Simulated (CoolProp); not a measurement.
The numbers come from the reference Helmholtz-energy equation of state, Akasaka 2012 in CoolProp.

Q: For CF3OCH3 (HFE-143m), give the phase and the cv (kJ/(kg K)) at 401.4 K and 0.0228 MPa; 401.4 K and 0.405 MPa; 401.4 K and 2.28 MPa.

A: 
- 401.4 K and 0.0228 MPa: gas; cv 1.01
- 401.4 K and 0.405 MPa: gas; cv 1.02
- 401.4 K and 2.28 MPa: gas; cv 1.06
